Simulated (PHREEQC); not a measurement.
Predominance of Mn at 25 °C: total Mn 1e-06 mol/kgw, in an inert sodium salt; pH is set by adding NaOH or an inert acid, and the ionic strength runs from 0.0010 to 0.14 mol/kgw over the map. No CO2 enters from the air. The second axis is pe, inside the stability field of water, with full redox equilibrium. Only these solids could form: Pyrochroite, Pyrolusite, Manganite, Hausmannite, Bixbyite.  Each point names the form that holds most of the Mn.

Computed with PHREEQC (ion-association model, wateq4f.dat).

**Question.** Which form predominates at each of these points? (1) pH 12, pe -1 (Eh -0.06 V); (2) pH 9, pe 9.5 (Eh 0.56 V); (3) pH 13, pe 5 (Eh 0.30 V); (4) pH 4, pe 9.5 (Eh 0.56 V).

**Answer.** (1) Hausmannite (solid); (2) Pyrolusite (solid); (3) Pyrolusite (solid); (4) Mn+2.

Phases and species missing from the database can't appear, and slow reactions may keep a real system off this map.
